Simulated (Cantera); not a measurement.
A freely propagating, adiabatic, planar premixed flame of C2H6 : O2 : N2 = 1 : 2.5 : 12.2 (molar parts), unburnt at 525 K and 100000 Pa; mixture-averaged transport, grid criteria slope 0.08 and curve 0.16, no radiation.

Computed with Cantera and GRI-Mech 3.0 (53 species, 325 reactions). Burning velocities carry a grid error of a few per cent, more on coarse grids.

x: mole fraction of selected species; z is measured from the peak of heat release.

```tsv
z (mm)	T (K)	u (m/s)	x C2H6	x O2	x H	x NO2	x OH	x CO2
-1.76	526	0.441	0.0635	0.159	<1e-8	<1e-8	<1e-8	1.02e-6
-1.17	531	0.448	0.0631	0.157	<1e-8	2.09e-8	<1e-8	1.62e-5
-0.879	550	0.466	0.0624	0.155	<1e-8	9.66e-8	<1e-8	8.54e-5
-0.586	…	0.558	0.0590	0.145	<1e-8	6.04e-7	<1e-8	0.000712
-0.293	…	0.921	0.0382	0.105	1.18e-5	1.27e-6	5.47e-6	0.00525
-0.147	…	1.25	0.0149	0.0671	0.000204	2.52e-7	6.36e-5	0.0116
0	…	1.56	0.000936	0.0291	0.00170	<1e-8	0.000434	0.0208
0.147	1842	1.71	7.43e-6	0.00907	0.00377	<1e-8	0.000976	0.0297
0.293	1891	1.75	1.74e-7	0.00256	0.00463	<1e-8	0.00116	0.0358
0.586	1915	1.77	<1e-8	0.000293	0.00460	<1e-8	0.00110	0.0417
1.17	1927	1.77	<1e-8	7.19e-5	0.00388	<1e-8	0.000919	0.0443
2.34	1938	1.78	<1e-8	3.89e-5	0.00292	<1e-8	0.000701	0.0446
4.69	1948	1.79	<1e-8	1.70e-5	0.00192	<1e-8	0.000470	0.0444
```

Complete the blanks.


- -0.586, T (K): 649
- -0.293, T (K): 1038
- -0.147, T (K): 1380
- 0, T (K): 1691
